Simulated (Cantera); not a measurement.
Input (Python, Cantera) and output of one run.

```python
import numpy as np
import cantera as ct

gas_names = """
    AL ALN ALO ALO2 AL2 AL2O AL2O2 Mg MgN MgO Mg2 N NO NO2 NO3 N2 N2O O O2 O3
""".split()
cond_names = """
    AL(cr) AL(L) ALN(s) AL2O3(a) AL2O3(L) Mg(cr) Mg(L) MgAL2O4(s) MgAL2O4(L) MgO(s) MgO(L)
""".split()


# ... load() reads the species with a 1 bar reference pressure and builds the phases ...
atoms = {
    'Al2O3': {'AL': 2, 'O': 3},
    'MgO': {'Mg': 1, 'O': 1},
    'N2': {'N': 2},
}
top_T = {'ALN(s)': 2750}  # K; cautious upper limits of use, not melting points


# ... equilibrate(T, P, feed) seeds the gas with the atoms and calls Mixture.equilibrate('TP', solver="vcs", rtol=1e-11, max_steps=5000) ...
results = []
feed = {'Al2O3': 1, 'MgO': 0.46, 'N2': 2.4}  # mol
T = 2225  # K
P = 110000  # Pa
mix = equilibrate(T, P, feed)
results.append((T, P, feed, dict(zip(mix.species_names, mix.species_moles))))
print(gas.report(threshold=0.001))
for i in range(1, mix.n_phases):
    print(f"{mix.phase(i).name:16s} {mix.phase_moles(i):12.5e} mol")
```

It prints:

```
       temperature   2225 K
          pressure   1.1e+05 Pa
           density   0.16657 kg/m^3
  mean mol. weight   28.014 kg/kmol
   phase of matter   gas

                          1 kg             1 kmol
                     ---------------   ---------------
          enthalpy        2.2932e+06        6.4243e+07  J
   internal energy        1.6329e+06        4.5743e+07  J
           entropy            9106.7        2.5511e+05  J/K
    Gibbs function       -1.7969e+07       -5.0339e+08  J
 heat capacity c_p            1298.4             36373  J/K
 heat capacity c_v            1001.6             28059  J/K

                      mass frac. Y      mole frac. X     chem. pot. / RT
                     ---------------   ---------------   ---------------
                N2           0.99995           0.99994            -27.21
     [  +19 minor]        5.2558e-05         5.536e-05

AL(L)             0.00000e+00 mol
ALN(s)            0.00000e+00 mol
AL2O3(a)          5.40067e-01 mol
Mg(L)             0.00000e+00 mol
MgAL2O4(s)        4.59933e-01 mol
MgO(s)            0.00000e+00 mol
```

Cantera equilibrium calculation (NASA polynomials, part measured and part estimated; ideal gas, pure solids and liquids). Mutual solubility and eutectic melting of coexisting phases are not modelled. Condensed phases not in the tables: alloys, solid solutions and most ternary compounds.
